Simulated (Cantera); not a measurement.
What does this Cantera script print?

```python
import numpy as np
import cantera as ct

gas = ct.Solution("gri30.yaml")
gas.TPX = 698, 52000, {'C2H6': 1, 'O2': 2.5, 'N2': 21.2}
inlet = ct.Reservoir(gas, clone=True)
gas.equilibrate("HP")  # start burning
reactor = ct.IdealGasConstPressureReactor(gas, energy="on", clone=False)
exhaust = ct.Reservoir(gas, clone=True)
tau = [0.035, 0.012, 0.0039, 0.0013, 0.00043, 0.00014, 4.7e-05, 1.6e-05, 5.3e-06][0]
for a, b in ((inlet, reactor), (reactor, exhaust)):
    ct.MassFlowController(a, b, mdot=lambda t: reactor.mass / tau)
net = ct.ReactorNet([reactor])
show = ['C2H6', 'O2', 'H', 'HCO', 'CO', 'H2O', 'H2O2']

rows = []
print(f"{'tau/s':>10s}{'T/K':>9s}" + "".join(f"{s:>11s}" for s in show))
for tau in [0.035, 0.012, 0.0039, 0.0013, 0.00043, 0.00014, 4.7e-05, 1.6e-05, 5.3e-06]:
    net.initial_time = 0.0
    net.advance(30 * tau)
    before = gas.X
    net.advance(40 * tau)
    drift = np.max(np.abs(gas.X - before) / (gas.X + 1e-9))
    rows.append([gas.T, *gas[show].X, drift])
    print(f"{tau:10.3e}{gas.T:9.1f}" + "".join(f"{x:11.3e}" for x in gas[show].X))
```

Result:

```
     tau/s      T/K       C2H6         O2          H        HCO         CO        H2O       H2O2
 3.500e-02   1658.0  2.347e-05  9.237e-04  6.772e-04  2.620e-07  4.153e-02  8.341e-02  4.642e-09
 1.200e-02   1642.2  5.397e-05  1.971e-03  9.004e-04  7.196e-07  4.271e-02  8.350e-02  1.065e-08
 3.900e-03   1593.2  1.781e-04  5.666e-03  9.326e-04  2.089e-06  4.597e-02  8.262e-02  3.583e-08
 1.300e-03    698.0  4.049e-02  1.012e-01  2.208e-22  3.213e-29  3.454e-16  6.225e-16  1.826e-18
 4.300e-04    698.0  4.049e-02  1.012e-01  1.851e-22  2.198e-31  1.341e-19  3.116e-19  7.088e-22
 1.400e-04    698.0  4.049e-02  1.012e-01  1.660e-22  2.422e-32  8.009e-22  9.596e-21  4.234e-24
 4.700e-05    698.0  4.049e-02  1.012e-01  1.451e-22  3.046e-33  1.456e-23  1.051e-21  7.698e-26
 1.600e-05    698.0  4.049e-02  1.012e-01  1.106e-22  4.494e-34  6.771e-25  1.499e-22  3.580e-27
 5.300e-06    698.0  4.049e-02  1.012e-01  6.558e-23  6.240e-35  4.239e-26  1.961e-23  2.241e-28
```

Computed with Cantera and GRI-Mech 3.0 (53 species, 325 reactions).
